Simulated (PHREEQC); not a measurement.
Part of a PHREEQC output (ion-association model, phreeqc.dat) (species under 1e-09 mol/kgw left out):

```
Initial solution 1.

-----------------------------Solution composition------------------------------

	Elements           Molality       Moles

	B                 5.400e-05   5.400e-05
	K                 1.900e-02   1.900e-02
	Si                8.900e-04   8.900e-04

----------------------------Description of solution----------------------------

                                       pH  =  12.188      Charge balance
                                       pe  =   4.000
    Specific Conductance (µS/cm,  25°C)  = 4507
                        Density (g/cm³)  =   0.99805
                               Volume (L)  =   1.00309
                        Activity of water  =   0.999
                 Ionic strength (mol/kgw)  =   1.912e-02
                       Mass of water (kg)  =   1.000e+00
                 Total alkalinity (eq/kg)  =   1.900e-02
                       Temperature (°C)  =  25.00
                  Electrical balance (eq)  =  -8.606e-12
 Percent error, 100*(Cat-|An|)/(Cat+|An|)  =  -0.00
                               Iterations  =   9
                                  Total H  = 1.110330e+02
                                  Total O  = 5.552788e+01

----------------------------Distribution of species----------------------------

                                               Log       Log       Log    mole V
   Species          Molality    Activity  Molality  Activity     Gamma  cm³/mol

   OH-             1.794e-02   1.560e-02    -1.746    -1.807    -0.061     -3.99
   H2O             5.551e+01   9.994e-01     1.744    -0.000     0.000     18.07
B             5.400e-05
   H2BO3-          5.395e-05   4.709e-05    -4.268    -4.327    -0.059     (0)
   H3BO3           5.285e-08   5.308e-08    -7.277    -7.275     0.002     39.23
K             1.900e-02
   K+              1.900e-02   1.653e-02    -1.721    -1.782    -0.061      9.10
Si            8.900e-04
   H3SiO4-         7.687e-04   6.700e-04    -3.114    -3.174    -0.060     28.07
   H2SiO4-2        1.184e-04   7.027e-05    -3.927    -4.153    -0.227     (0)
   H4SiO4          2.934e-06   2.947e-06    -5.533    -5.531     0.002     52.08

------------------------------Saturation indices-------------------------------

  Phase               SI** log IAP   log K(298 K,   1 atm)

  Chalcedony       -1.98     -5.53   -3.55  SiO2
  H2(g)           -32.42    -35.53   -3.10  H2
  H2O(g)           -1.50     -0.00    1.50  H2O
  O2(g)           -18.44    -21.33   -2.89  O2
  Quartz           -1.55     -5.53   -3.98  SiO2
  SiO2(a)          -2.82     -5.53   -2.71  SiO2

**For a gas, SI = log10(fugacity). Fugacity = pressure * phi / 1 atm.
  For ideal gases, phi = 1.
```

Problem. What share of the Si does its main species hold, and what mean charge does dissolved Si carry?

Solution. H3SiO4- holds 86 % of the Si; over all its species the charge per Si is -1.13.

No solid was allowed to form. Rows of some solids may be left out of the saturation table. The pe isn't typed and stays at its default of 4, so the indices of metals, sulfur and redox gases mean little. The printed conductance leaves out ions that have no diffusion coefficient in the database.
